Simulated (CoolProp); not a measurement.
The fluid at 391.39 K and 1.57 MPa expands adiabatically to 0.166 MPa with isentropic efficiency 0.9. The same conditions are run with several fluids, on thermodynamics alone (safety and materials aside).

Computed with CoolProp (reference Helmholtz-energy equation of state of each fluid (CHF3 (R23): Penoncello 2003; n-perfluorobutane: Gao 2022; ethylene: Smukala 2000; R507A: Lemmon 2003; c-C4F8 (RC318): Platzer 1990)). The equations of Platzer and Polt are older, rougher fits. Blends and air are pseudo-pure fits.

| fluid | work (kJ/kg) | final temperature (K) | final density (kg/m³) |
|---|---|---|---|
| CHF3 (R23) | ? | 285.3 | 4.97 |
| n-perfluorobutane | 23.2 | 353.6 | 13.9 |
| ethylene | 188 | 269.7 | 2.10 |
| R507A | 56.6 | 321.6 | ? |
| c-C4F8 (RC318) | 27.8 | 347.2 | ? |

Q: Some entries are withheld; supply them.

A: 
- CHF3 (R23), work (kJ/kg): 77.0
- R507A, final density (kg/m³): 6.27
- c-C4F8 (RC318), final density (kg/m³): 11.9
